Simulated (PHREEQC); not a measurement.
Na2SO4 is added in steps, without added water, to 1 kg of water holding 5.3 mmol/kgw NaOH and 2.7 mmol/kgw MgSO4, at 35 °C. O2 is buffered at 0.21 atm. The system is closed to CO2. Only these solids could form: Brucite, Mirabilite, Epsomite.

Base run: PHREEQC, ion-association model, wateq4f.dat. Each further column changes one thing. The table gives pH.

| Na2SO4 added (mol) | base | diluted 5-fold with water | MgSO4 replaced by Ag2SO4 at the same molality | no solid may form |
|---|---|---|---|---|
| 0 | 10.11 | 10.09 | 9.82 | 11.24 |
| 0.001 | 10.12 | 10.12 | 9.83 | 11.25 |
| 0.003 | 10.15 | 10.15 | 9.84 | 11.25 |
| 0.004 | 10.16 | 10.17 | 9.84 | 11.25 |
| 0.005 | 10.16 | 10.18 | 9.84 | 11.25 |
| 0.007 | 10.18 | 10.19 | 9.85 | 11.25 |
| 0.008 | 10.18 | 10.20 | 9.85 | 11.25 |
| 0.009 | 10.19 | 10.20 | 9.85 | 11.25 |
| 0.011 | 10.20 | 10.21 | 9.86 | 11.25 |
| 0.012 | 10.20 | 10.22 | 9.86 | 11.25 |
| 0.013 | 10.21 | 10.22 | 9.86 | 11.25 |
| 0.015 | 10.21 | 10.23 | 9.86 | 11.24 |
| 0.016 | 10.22 | 10.23 | 9.86 | 11.24 |

 In at least one series the solution becomes supersaturated in solids that the run did not let form, among them Brucite. Solids allowed in the column 'MgSO4 replaced by Ag2SO4 at the same molality': Ag2O, Ag2SO4, Mirabilite.
